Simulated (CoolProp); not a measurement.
The fluid at 298.15 K and 0.145 MPa flows at 14 m/s in a round tube of 4.6 mm bore and 0.25 µm roughness, fully developed (64/Re and Nu = 3.66 if laminar; Colebrook and Gnielinski if turbulent). The same conditions are run with several fluids, on thermodynamics alone (safety and materials aside).

Computed with CoolProp (reference Helmholtz-energy equation of state of each fluid (c-C4F8 (RC318): Platzer 1990; R1234ze(E): Thol 2016; n-butane: Bücker 2006; methane: Setzmann 1991; R1234yf: Lemmon 2022)). The equations of Platzer and Polt are older, rougher fits.

```json
[
 {"fluid": "c-C4F8 (RC318)", "Reynolds number": "70700", "Darcy friction factor": "0.0196", "pressure drop (Pa/m)": "5110", "heat-transfer coefficient (W/(m² K))": "373", "mass flow (kg/h)": "10.2"},
 {"fluid": "R1234ze(E)", "Reynolds number": "36000", "Darcy friction factor": "0.0227", "pressure drop (Pa/m)": "3340", "heat-transfer coefficient (W/(m² K))": "263", "mass flow (kg/h)": "5.79"},
 {"fluid": "n-butane", "Reynolds number": "30900", "Darcy friction factor": "0.0235", "pressure drop (Pa/m)": "1780", "heat-transfer coefficient (W/(m² K))": "276", "mass flow (kg/h)": "2.98"},
 {"fluid": "methane", "Reynolds number": "5410", "Darcy friction factor": "0.0366", "pressure drop (Pa/m)": "734", "heat-transfer coefficient (W/(m² K))": "131", "mass flow (kg/h)": "0.788"},
 {"fluid": "R1234yf", "Reynolds number": "35800", "Darcy friction factor": "0.0227", "pressure drop (Pa/m)": "3330", "heat-transfer coefficient (W/(m² K))": "265", "mass flow (kg/h)": "5.77"}
]
```

Transport values come from each fluid's own correlations; those of c-C4F8 (RC318), R1234ze(E), R1234yf are estimates that may be off by 10 % or more.
